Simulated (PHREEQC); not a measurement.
Predominance of Mn at 25 °C: total Mn 5e-06 mol/kgw, in an inert sodium salt; pH is set by adding NaOH or an inert acid, and the ionic strength runs from 0.0010 to 0.40 mol/kgw over the map. No CO2 enters from the air. The second axis is log10 of total C(4) in mol/kgw; Mn is present as Mn(2), closed to oxygen. The run lets Rhodochrosite, Pyrochroite precipitate or redissolve, and no other solid.  Each point names the form that holds most of the Mn.

The numbers come from PHREEQC with the ion-association model, wateq4f.dat.

```
log total C(4) | pH from 2 to 12 in steps of 0.62
    -1 | 1  1  1  1  1  1  1  4  4  2  2  2  2  2  2  2  2
 -1.42 | 1  1  1  1  1  1  1  1  4  2  2  2  2  2  2  2  2
 -1.83 | 1  1  1  1  1  1  1  1  1  2  2  2  2  2  2  2  3
 -2.25 | 1  1  1  1  1  1  1  1  1  2  2  2  2  2  2  2  3
 -2.67 | 1  1  1  1  1  1  1  1  1  1  2  2  2  2  2  2  3
 -3.08 | 1  1  1  1  1  1  1  1  1  1  2  2  2  2  2  2  3
  -3.5 | 1  1  1  1  1  1  1  1  1  1  1  2  2  2  2  3  3
 -3.92 | 1  1  1  1  1  1  1  1  1  1  1  1  2  2  2  3  3
 -4.33 | 1  1  1  1  1  1  1  1  1  1  1  1  2  2  2  3  3
 -4.75 | 1  1  1  1  1  1  1  1  1  1  1  1  1  2  3  3  3
 -5.17 | 1  1  1  1  1  1  1  1  1  1  1  1  1  1  3  3  3
 -5.58 | 1  1  1  1  1  1  1  1  1  1  1  1  1  1  3  3  3
    -6 | 1  1  1  1  1  1  1  1  1  1  1  1  1  1  3  3  3
```

Key: 1 = Mn+2, 2 = Rhodochrosite (solid), 3 = Pyrochroite (solid), 4 = MnHCO3+.

Phases and species missing from the database can't appear, and slow reactions may keep a real system off this map.
